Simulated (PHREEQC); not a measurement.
**Spent oxide etchant: an equilibrium model**

Solution (25 °C): 0.0087 mol/kgw HF, 0.00033 mol/kgw H2SiF6, 0.039 mol/kgw H3AsO4 and 0.0018 mol/kgw HNO3. Closed to the air; pH follows from the charge balance.

Model: ion-association model, wateq4f.dat, run in PHREEQC.

Task: Give the saturation index SI = log(IAP/K) of Quartz (SiO2), Chalcedony (SiO2), SiO2(a) (SiO2), before anything precipitates. Which could form?

Result: Quartz -1.99; Chalcedony -2.42; SiO2(a) -3.26. All of them are undersaturated. (pH 1.88.)

SiF6-2 is the database's only silicon fluoride.
